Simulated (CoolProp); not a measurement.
The fluid at 348.08 K and 13.7 MPa flows at 1.2 m/s in a round tube of 100 mm bore and 15 µm roughness, fully developed (64/Re and Nu = 3.66 if laminar; Colebrook and Gnielinski if turbulent). The same conditions are run with several fluids, on thermodynamics alone (safety and materials aside).

Computed with CoolProp (reference Helmholtz-energy equation of state of each fluid (CHF3 (R23): Penoncello 2003; nitrogen: Span 2000; methane: Setzmann 1991; C2F6 (R116): Lemmon 2006; R125: Lemmon 2005)).

```csv
fluid,Reynolds number,Darcy friction factor,pressure drop (Pa/m),heat-transfer coefficient (W/(m² K)),mass flow (kg/h)
CHF3 (R23),1730000,0.0137,66.6,2200,23000
nitrogen,678000,0.0145,13.3,360,4310
methane,…,0.0146,…,562,2810
C2F6 (R116),1460000,0.0138,…,1740,32600
R125,1160000,…,110,2050,…
```

**Question.** Fill in the missing entries.

**Answer.** 
- methane, Reynolds number: 630000
- methane, pressure drop (Pa/m): 8.72
- C2F6 (R116), pressure drop (Pa/m): 95.3
- R125, Darcy friction factor: 0.0140
- R125, mass flow (kg/h): 37200

Transport values come from each fluid's own correlations; those of C2F6 (R116) are estimates that may be off by 10 % or more.
